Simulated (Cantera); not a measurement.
## Ti(NMe2)4 + C3H8 + N2 (titanium nitride, carbide and oxide coatings)

Input: 1 mol Ti(NMe2)4, 0.42 mol C3H8, 13 mol N2, held at 1323.15 K.

Method: chemical equilibrium by Gibbs-energy minimisation in Cantera with the NASA 1993 tables (ideal gas, pure condensed phases). Candidate condensed phases: C, C6H6, C7H8, C8H18, Ti, TiC, TiN; 93 gas species. The feed counts by its element totals alone. TiN, TiC: taken at fixed stoichiometry. Condensed phases not in the tables: solid solutions among these carbides, nitrides and lower oxides. Equilibrium is a limit: real reactors are often held back by kinetics, nucleation or transport.

```json
[
 {"P (Pa)": "10", "log p N2": "-4.28", "log p H2": "-4.32", "log p CH4": "-10.81", "log p HCN": "-7.89", "log p H": "-7.96", "log p NH3": "-12.57", "log p HNC": "-9.95", "n C(graphite)": "8.26", "n TiC(s)": "1.00", "n TiN(s)": "0"},
 {"P (Pa)": "28", "log p N2": "-3.83", "log p H2": "-3.87", "log p CH4": "-9.92", "log p HCN": "-7.45", "log p H": "-7.74", "log p NH3": "-11.67", "log p HNC": "-9.50", "n C(graphite)": "8.26", "n TiC(s)": "1.00", "n TiN(s)": "0"},
 {"P (Pa)": "77", "log p N2": "-3.40", "log p H2": "-3.43", "log p CH4": "-9.02", "log p HCN": "-7.01", "log p H": "-7.51", "log p NH3": "-10.79", "log p HNC": "-9.06", "n C(graphite)": "9.26", "n TiC(s)": "0", "n TiN(s)": "1.00"},
 {"P (Pa)": "220", "log p N2": "-2.95", "log p H2": "-2.97", "log p CH4": "-8.11", "log p HCN": "-6.55", "log p H": "-7.28", "log p NH3": "-9.88", "log p HNC": "-8.61", "n C(graphite)": "9.26", "n TiC(s)": "0", "n TiN(s)": "1.00"},
 {"P (Pa)": "600", "log p N2": "-2.51", "log p H2": "-2.54", "log p CH4": "-7.24", "log p HCN": "-6.11", "log p H": "-7.07", "log p NH3": "-9.00", "log p HNC": "-8.17", "n C(graphite)": "9.26", "n TiC(s)": "0", "n TiN(s)": "1.00"},
 {"P (Pa)": "1700", "log p N2": "-2.06", "log p H2": "-2.08", "log p CH4": "-6.34", "log p HCN": "-5.66", "log p H": "-6.84", "log p NH3": "-8.10", "log p HNC": "-7.72", "n C(graphite)": "9.26", "n TiC(s)": "0", "n TiN(s)": "1.00"},
 {"P (Pa)": "4600", "log p N2": "-1.63", "log p H2": "-1.65", "log p CH4": "-5.47", "log p HCN": "-5.23", "log p H": "-6.62", "log p NH3": "-7.24", "log p HNC": "-7.28", "n C(graphite)": "9.25", "n TiC(s)": "0", "n TiN(s)": "1.00"},
 {"P (Pa)": "13000", "log p N2": "-1.17", "log p H2": "-1.20", "log p CH4": "-4.57", "log p HCN": "-4.78", "log p H": "-6.40", "log p NH3": "-6.33", "log p HNC": "-6.83", "n C(graphite)": "9.25", "n TiC(s)": "0", "n TiN(s)": "1.00"},
 {"P (Pa)": "36000", "log p N2": "-0.73", "log p H2": "-0.76", "log p CH4": "-3.68", "log p HCN": "-4.34", "log p H": "-6.18", "log p NH3": "-5.45", "log p HNC": "-6.39", "n C(graphite)": "9.24", "n TiC(s)": "0", "n TiN(s)": "1.00"},
 {"P (Pa)": "100000", "log p N2": "-0.29", "log p H2": "-0.32", "log p CH4": "-2.80", "log p HCN": "-3.89", "log p H": "-5.96", "log p NH3": "-4.56", "log p HNC": "-5.95", "n C(graphite)": "9.21", "n TiC(s)": "0", "n TiN(s)": "1.00"}
]
```
log p: log10 of the partial pressure in bar; n: condensed amount in mol.

From 10.0 Pa to 28.0 Pa the condensed part is C(graphite) + TiC(s). From 77.0 Pa to 1.00 bar the condensed part is C(graphite) + TiN(s).
